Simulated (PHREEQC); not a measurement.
Predominance of As at 25 °C: total As 3e-05 mol/kgw, in an inert sodium salt; pH is set by adding NaOH or an inert acid, and the ionic strength runs from 0.0011 to 0.14 mol/kgw over the map. No CO2 enters from the air. The second axis is pe, inside the stability field of water, with full redox equilibrium. The run lets Arsenolite, As_native precipitate or redissolve, and no other solid.  Each point names the form that holds most of the As.

All values are PHREEQC results (ion-association model, wateq4f.dat), not measurements.

**Question.** Which form predominates at each of these points? (1) pH 10, pe 2 (Eh 0.12 V); (2) pH 3, pe 3.5 (Eh 0.21 V); (3) pH 6, pe 12.5 (Eh 0.74 V); (4) pH 13, pe 0.5 (Eh 0.03 V); (5) pH 13, pe 6.5 (Eh 0.38 V); (6) pH 1, pe 12.5 (Eh 0.74 V).

**Answer.** (1) HAsO4-2; (2) H3AsO3 (aq); (3) H2AsO4-; (4) AsO4-3; (5) AsO4-3; (6) H3AsO4 (aq).

Phases and species missing from the database can't appear, and slow reactions may keep a real system off this map.
